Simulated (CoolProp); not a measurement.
A single-stage vapour-compression cycle with the fluid: evaporating at 297.15 K (dew point), condensing at 345.15 K (bubble point), superheat 0 K, subcooling 2 K, compressor efficiency 0.8, no pressure losses. The same conditions are run with several fluids, on thermodynamics alone (safety and materials aside).

The numbers come from the reference Helmholtz-energy equation of state of each fluid (R1234yf: Lemmon 2022; chlorine: Thol 2021; cyclopropane: Polt 1992; n-perfluoropentane: Gao 2022; R22: Kamei 1995; acetone: Lemmon 2006) in CoolProp. The equations of Platzer and Polt are older, rougher fits.

Question: Rank R1234yf, chlorine, cyclopropane, n-perfluoropentane, R22, acetone by cooling COP, highest first.

Answer: acetone (4.38), chlorine (4.03), cyclopropane (3.91), R22 (3.49), R1234yf (3.08), n-perfluoropentane (3.01)

| fluid | pressure ratio | discharge temperature (K) | refrigerating effect (kJ/kg) | volumetric capacity (kJ/m³) |
|---|---|---|---|---|
| R1234yf | 3.21 | 347.5 | 76.3 | 2810 |
| chlorine | 3.06 | 409.7 | 201 | 4860 |
| cyclopropane | 3.06 | 364.0 | 291 | 4010 |
| n-perfluoropentane | 4.65 | 345.1 | 41.9 | 426 |
| R22 | 3.07 | 370.0 | 120 | 5160 |
| acetone | 5.77 | 372.3 | 434 | 308 |

The compression ends wet for: n-perfluoropentane.
